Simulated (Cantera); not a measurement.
Cantera with NASA thermochemical tables; ideal gases at 1 bar, condensed phases pure. Values are per mole of reaction as written; species without (g) are pure solids or liquids, kept so even where they would boil at 1 bar.

Question: Between 300 and 825 K, where is each reaction favourable under standard conditions?
- N₂(g) + 4 MgO = 4 Mg + 2 NO₂(g)
- 3 Mg + 2 NO₂(g) = 3 MgO + N₂O(g)

Answer: 
- N₂(g) + 4 MgO = 4 Mg + 2 NO₂(g): ΔG° is 2380 kJ at 300 K and 2220 kJ at 825 K; it stays positive (K < 1). ΔH° is 2467 kJ and ΔS° 299 J/K at 825 K.
- 3 Mg + 2 NO₂(g) = 3 MgO + N₂O(g): ΔG° is -1707 kJ at 300 K and -1565 kJ at 825 K; it stays negative (K > 1). ΔH° is -1785 kJ and ΔS° -266 J/K at 825 K.
